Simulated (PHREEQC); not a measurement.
# Buffer

Dissolve 0.031 mol KHCO3, 0.004 mol Na2SO4 and 0.0011 mol NaCl per kg of water at 25 °C. Closed to the air; pH follows from the charge balance.

Model: ion-association model, wateq4f.dat, run in PHREEQC.

**Question.** Give the saturation index SI = log(IAP/K) of Mirabilite (Na2SO4:10H2O), Nahcolite (NaHCO3), before anything precipitates. Which could form?

**Answer.** Mirabilite -5.92; Nahcolite -3.18. All of them are undersaturated. (pH 8.16.)

A positive SI says that a solid can form, not how fast.
